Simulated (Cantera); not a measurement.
Charge: 1 mol SiC, 0.11 mol CO₂, 34 mol N₂, held at 652 °C and 0.150 Pa.

Method: chemical equilibrium by Gibbs-energy minimisation in Cantera with the NASA 1993 tables (ideal gas, pure condensed phases). Candidate condensed phases: C, Si, SiC, SiO₂, Si₂N₂O, Si₃N₄; 34 gas species. N₂ is the only nitrogen source here; it is nearly inert below about 1500 K, so the nitride shown seldom forms there in practice. Rates play no part.

Base state: N₂ 1.00 (mole fractions); condensed: C(graphite) + Si₂N₂O(s) + Si₃N₄(s).

**Question.** What changes in the equilibrium state with this change: temperature from 652 °C to 1375 °C?

**Answer.** 
| species | before | after |
|---|---|---|
| N₂ | 1.00 | 0.990 |
| CO | 4.91e-8 | 0.00636 |
| Si | <1e-9 | 0.00310 |
| SiO | <1e-9 | 4.67e-5 |
| Si₂C | <1e-9 | 1.36e-5 |
| C(graphite), mol | 1.11 | 0 |
| Si₂N₂O(s), mol | 0.220 | 0 |
| Si₃N₄(s), mol | 0.187 | 0 |
| SiC(s), mol | 0 | 0.891 |
